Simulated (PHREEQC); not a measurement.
Make-up at 20 °C: 0.018 mol/kgw H2SO4 and 0.0082 mol/kgw MgCl2. Closed to the air; pH follows from the charge balance.

Model: Pitzer model, pitzer.dat, run in PHREEQC.

Give the saturation index SI = log(IAP/K) of Epsomite (MgSO4:7H2O), Kieserite (MgSO4:H2O), Hexahydrite (MgSO4:6H2O), before anything precipitates. Which could form?

Epsomite -3.06; Kieserite -4.76; Hexahydrite -3.40. All of them are undersaturated. (pH 1.64.)

A positive SI says that a solid can form, not how fast.
